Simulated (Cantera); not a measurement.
Charge: 1 mol Si, 1.9 mol HBr, 0.24 mol N₂, at 0.0790 bar.

Method: chemical equilibrium by Gibbs-energy minimisation in Cantera with the NASA 1993 tables (ideal gas, pure condensed phases). Candidate condensed phases: Br₂, Si, Si₃N₄; 28 gas species. N₂ is the only nitrogen source here; it is nearly inert below about 1500 K, so the nitride shown seldom forms there in practice. Mutual solubility and eutectic melting of coexisting phases are not modelled. The tables' values for SiBr₃ are old estimates; treat these amounts as uncertain. The numbers say what is thermodynamically allowed, not how fast it happens.

x: gas mole fraction; n: condensed amount in mol.

| T (K) | x H₂ | x SiBr₄ | x HBr | x SiBr₂ | x SiHBr₃ | x SiBr₃ | n Si(s) | n Si₃N₄(s) |
|---|---|---|---|---|---|---|---|---|
| 700 | 0.661 | 0.323 | 0.00164 | 1.45e-6 | 0.0141 | 8.36e-6 | 0.160 | 0.120 |
| 750 | 0.659 | 0.322 | 0.00347 | 8.27e-6 | 0.0150 | 2.88e-5 | 0.161 | 0.120 |
| 800 | 0.657 | 0.320 | 0.00664 | 3.79e-5 | 0.0158 | 8.48e-5 | 0.161 | 0.120 |
| 850 | 0.653 | 0.318 | 0.0117 | 0.000144 | 0.0164 | 0.000219 | 0.163 | 0.120 |
| 900 | 0.648 | 0.315 | 0.0194 | 0.000470 | 0.0169 | 0.000506 | 0.165 | 0.120 |
| 950 | 0.640 | 0.310 | 0.0302 | 0.00135 | 0.0172 | 0.00106 | 0.168 | 0.120 |
| 1000 | 0.629 | 0.303 | ? | ? | 0.0173 | 0.00206 | 0.171 | 0.120 |
| 1050 | 0.615 | 0.292 | ? | ? | 0.0172 | 0.00370 | 0.174 | 0.120 |
| 1100 | 0.597 | 0.277 | 0.0861 | 0.0169 | 0.0167 | 0.00620 | 0.175 | 0.120 |
| 1150 | 0.574 | 0.255 | 0.112 | 0.0330 | 0.0158 | 0.00967 | 0.172 | 0.120 |
| 1200 | 0.546 | 0.226 | 0.140 | 0.0593 | 0.0144 | 0.0140 | 0.162 | 0.120 |

**Question.** Complete the blanks.

**Answer.** 
- 1050, x HBr: 0.0635
- 1050, x SiBr₂: 0.00799
- 1000, x HBr: 0.0448
- 1000, x SiBr₂: 0.00345
